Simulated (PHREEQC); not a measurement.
Solution (25 °C): 2.3 mmol/kgw CaCl2 and 16 mmol/kgw Na2HPO4. Closed to the air; pH follows from the charge balance.

The numbers come from PHREEQC with the ion-association model, wateq4f.dat.

Give the saturation index SI = log(IAP/K) of Halite (NaCl), Hydroxyapatite (Ca5(PO4)3OH), before anything precipitates. Which could form?

Halite -5.59; Hydroxyapatite +12.47. Supersaturated: Hydroxyapatite. (pH 8.30.)

H3PO4, which wateq4f.dat lacks, is added to it with the constant of phreeqc.dat.

A positive SI says that a solid can form, not how fast.
